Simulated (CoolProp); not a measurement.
A single-stage vapour-compression cycle with the fluid: evaporating at 308.15 K (dew point), condensing at 366.15 K (bubble point), superheat 2 K, subcooling 0 K, compressor efficiency 0.75, no pressure losses. The same conditions are run with several fluids, on thermodynamics alone (safety and materials aside).

Computed with CoolProp (reference Helmholtz-energy equation of state of each fluid (isobutene: Lemmon 2005; R236EA: Rui 2013; R113: Marx 1992; isohexane: Lemmon 2006; n-hexane: Thol 2019; 1-butene: Lemmon 2005)).

**Question.** Rank isobutene, R236EA, R113, isohexane, n-hexane, 1-butene by cooling COP, highest first.

**Answer.** R113 (3.00), n-hexane (2.94), isohexane (2.88), 1-butene (2.73), isobutene (2.67), R236EA (2.42)

| fluid | pressure ratio | discharge temperature (K) | refrigerating effect (kJ/kg) | volumetric capacity (kJ/m³) |
|---|---|---|---|---|
| isobutene | 3.91 | 370.5 | 197 | 1960 |
| R236EA | 4.69 | 366.2 | 73.4 | 1370 |
| R113 | 5.64 | 366.2 | 93.9 | 460 |
| isohexane | 6.16 | 366.1 | 203 | 292 |
| n-hexane | 6.70 | 366.1 | 221 | 230 |
| 1-butene | 3.92 | 372.2 | 203 | 1960 |

The compression ends wet for: R236EA; R113; isohexane; n-hexane.
